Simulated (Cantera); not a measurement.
Mixture: 5.41 % C2H4, 19.3 % O2, 75.3 % N2, equivalence ratio 0.84, at 500000 Pa, adiabatic and at constant pressure. Ignition delay is the time to a rise of 400 K.

Model: GRI-Mech 3.0 (53 species, 325 reactions), integrated in Cantera. GRI-Mech 3.0 was tuned for natural gas; its chemistry of ethylene as a main component is partial and can be far from experiment. Where the delays flatten at high temperature, the 400 K rule measures the pace of heat release, not the induction time.

Q: Predict: delay at 1223 K; delay at 1323 K; delay at 1423 K; delay at 1523 K; delay at 1623 K; apparent activation energy between 1573 and 1673 K.

A: 
| Item | Result |
|---|---|
| delay at 1223 K | 0.420 ms |
| delay at 1323 K | 48.9 µs |
| delay at 1423 K | 15.4 µs |
| delay at 1523 K | 8.10 µs |
| delay at 1623 K | 5.16 µs |
| apparent activation energy between 1573 and 1673 K | 87 kJ/mol |
